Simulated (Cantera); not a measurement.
Input: 1 mol FeS, 1.1 mol O2, 25 mol N2, a varied amount of SO2, equilibrated at 1280 Torr.

Cantera equilibrium calculation (NASA polynomials, part measured and part estimated; ideal gas, pure solids and liquids). Candidate condensed phases: Fe, FeO, FeS, FeSO4, FeS2, Fe2O3, Fe2(SO4)3, Fe3O4, S; 19 gas species. Metal and sulfide melt together well below either melting point, which pure phases cannot show. Mutual solubility and eutectic melting of coexisting phases are not modelled. The tables' stoichiometric FeO is somewhat more stable than real wüstite, so its field is too wide. FeO, FeS: taken at fixed stoichiometry. Rates play no part.

Stable condensed phases, one row left out:

```
T in K \ n(SO2) in mol
         0.16 0.55 0.94  1.3  1.7  2.1  2.5
   1750     A    A    A    A    A    A    A
   1675     A    A    A    A    A    A    A
   1600     A    A    A    A    A    A    A
   1525     A    A    A    A    A    A    A
   1450     A    A    A    A    A    A    A
   1375     B    A    A    A    C    C    D
   1300     E    E    E    E    E    E    D
   1150     E    E    E    E    E    E    E
   1075     E    E    E    E    E    E    E
```

A: FeO; B: FeO + FeS; C: FeO + Fe3O4; D: Fe3O4; E: FeS + Fe3O4.

**Question.** Give the row for 1225 K.

**Answer.** 0.16: FeS + Fe3O4; 0.55: FeS + Fe3O4; 0.94: FeS + Fe3O4; 1.3: FeS + Fe3O4; 1.7: FeS + Fe3O4; 2.1: FeS + Fe3O4; 2.5: FeS + Fe3O4.
